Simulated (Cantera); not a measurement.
Feed: 1 mol CCl₄, 0.37 mol HCl, at 2125 K and 105 Torr.

Cantera equilibrium calculation (NASA polynomials, part measured and part estimated; ideal gas, pure solids and liquids). The numbers say what is thermodynamically allowed, not how fast it happens.

```json
[
 {"species": "Cl₂", "before": "0.0730", "after": "0.703"},
 {"species": "Cl", "before": "0.836", "after": "0.153"},
 {"species": "HCl", "before": "0.0909", "after": "0.144"},
 {"species": "CCl₄", "before": "2.12e-8", "after": "1.27e-5"},
 {"species": "CCl₂", "before": "1.02e-5", "after": "4.48e-7"},
 {"species": "C₂Cl₂", "before": "0.000101", "after": "8.40e-6"},
 {"species": "C(graphite), mol", "before": "0.999", "after": "1.000"}
]
```
Gas species are given as mole fractions.

Task: Name the change that produced these shifts.
(A) CCl₄ replaced by CH₃Cl
(B) temperature from 2125 K to 1523 K
(C) temperature from 2125 K to 900 K
(D) HCl from 0.37 to 1.9 mol

Result: B, temperature from 2125 K to 1523 K
